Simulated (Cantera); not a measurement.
A perfectly stirred reactor is fed with C₂H₆ : O₂ : N₂ = 1 : 5.22 : 19.6 (molar parts), equivalence ratio 0.67, at 9.30 bar; it is adiabatic with a 775 K inlet, and is followed from long to short residence time, starting on the burning branch (τ in s: 0.28, 0.12, 0.052, 0.022, 0.0097, 0.0042, 0.0018, 0.00079, 0.00034, 0.00015, 6.4e-05).

Computed with Cantera and GRI-Mech 3.0 (53 species, 325 reactions).

x: mole fraction; the columns are a selection and need not sum to one.

| τ (s) | T (K) | x C₂H₆ | x O₂ | x C₂H₂ | x N₂O | x O | x H₂O |
|---|---|---|---|---|---|---|---|
| 0.28 | 2185 | 1.79e-8 | 0.0627 | 5.51e-8 | 1.08e-6 | 0.000204 | 0.113 |
| 0.12 | 2187 | 4.09e-8 | 0.0633 | 1.25e-7 | 1.10e-6 | 0.000210 | 0.113 |
| 0.052 | 2190 | 9.25e-8 | 0.0640 | 2.77e-7 | 1.12e-6 | 0.000218 | 0.113 |
| 0.022 | 2191 | ___ | 0.0644 | ___ | 1.15e-6 | 0.000230 | 0.113 |
| 0.0097 | 2190 | 4.71e-7 | 0.0647 | 1.31e-6 | 1.22e-6 | 0.000251 | 0.112 |
| 0.0042 | 2188 | ___ | 0.0650 | ___ | ___ | ___ | 0.112 |
| 0.0018 | 2182 | 2.23e-6 | 0.0652 | 4.83e-6 | 1.62e-6 | 0.000381 | 0.112 |
| 0.00079 | 2171 | 4.52e-6 | 0.0656 | 7.79e-6 | 1.97e-6 | 0.000540 | 0.111 |
| 0.00034 | 2152 | 9.04e-6 | 0.0663 | 1.14e-5 | 2.30e-6 | 0.000811 | 0.111 |
| 0.00015 | 2124 | 1.76e-5 | 0.0674 | 1.54e-5 | 2.41e-6 | 0.00120 | 0.109 |
| 6.4e-5 | 2079 | 3.62e-5 | 0.0696 | 2.04e-5 | 2.26e-6 | 0.00170 | 0.108 |

**Question.** Fill in the missing entries.

**Answer.** 
- 0.022, x C₂H₆: 2.14e-7
- 0.022, x C₂H₂: 6.21e-7
- 0.0042, x C₂H₆: 1.04e-6
- 0.0042, x C₂H₂: 2.63e-6
- 0.0042, x N₂O: 1.36e-6
- 0.0042, x O: 0.000294
